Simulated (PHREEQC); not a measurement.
NH3 is added in steps, without added water, to 1 kg of water holding 3.6 mmol/kgw HF, 11 mmol/kgw KF and 0.0042 mmol/kgw H4SiO4, at 25 °C. Oxygen is held at 0.21 atm. No CO2 enters from the air. Nothing may precipitate in this run.

Base run: PHREEQC, ion-association model, wateq4f.dat. Each further column changes one thing. The table gives HF (mol/kgw).

| NH3 added (mol) | base | H4SiO4 left out | KF left out | H4SiO4 from 4.2e-06 to 2.1e-05 mol/kgw | solids may form |
|---|---|---|---|---|---|
| 0 | 0.00316 | 0.00318 | ___ | ___ | 0.00316 |
| 0.001485 | 0.00187 | 0.00188 | ___ | 0.00181 | 0.00187 |
| 0.00297 | 0.000551 | 0.000564 | 0.000499 | 0.000502 | 0.000551 |
| 0.004455 | 4.13e-8 | 4.13e-8 | ___ | 4.13e-8 | 4.13e-8 |
| 0.005445 | 1.92e-8 | 1.91e-8 | 5.31e-9 | 1.92e-8 | 1.92e-8 |
| 0.00693 | 1.06e-8 | 1.06e-8 | ___ | ___ | 1.06e-8 |
| 0.008415 | 7.38e-9 | 7.37e-9 | 2.04e-9 | 7.40e-9 | 7.38e-9 |
| 0.0099 | 5.65e-9 | 5.65e-9 | 1.56e-9 | ___ | 5.65e-9 |

**Question.** Fill in the missing entries.

**Answer.** 
- 0, KF left out: 0.00226
- 0, H4SiO4 from 4.2e-06 to 2.1e-05 mol/kgw: 0.00310
- 0.001485, KF left out: 0.00152
- 0.004455, KF left out: 1.14e-8
- 0.00693, KF left out: 2.95e-9
- 0.00693, H4SiO4 from 4.2e-06 to 2.1e-05 mol/kgw: 1.07e-8
- 0.0099, H4SiO4 from 4.2e-06 to 2.1e-05 mol/kgw: 5.67e-9

SiF6-2 is the database's only silicon fluoride.  Solids allowed in the column 'solids may form': SiO2(a).
